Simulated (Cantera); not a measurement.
Source: NASA polynomial tables (part measured, part estimated), evaluated in Cantera. Values are per mole of reaction as written; species without (g) are pure solids or liquids, kept so even where they would boil at 1 bar. NbO: taken at fixed stoichiometry.

Question: Between 300 and 1923 K, where is each reaction favourable under standard conditions?
- NO2(g) + 2 Nb = 2 NbO + N(g)

Answer: 
- NO2(g) + 2 Nb = 2 NbO + N(g): ΔG° is -381 kJ at 300 K and -303 kJ at 1923 K; it stays negative (K > 1). ΔH° is -375 kJ and ΔS° -37 J/K at 1923 K.
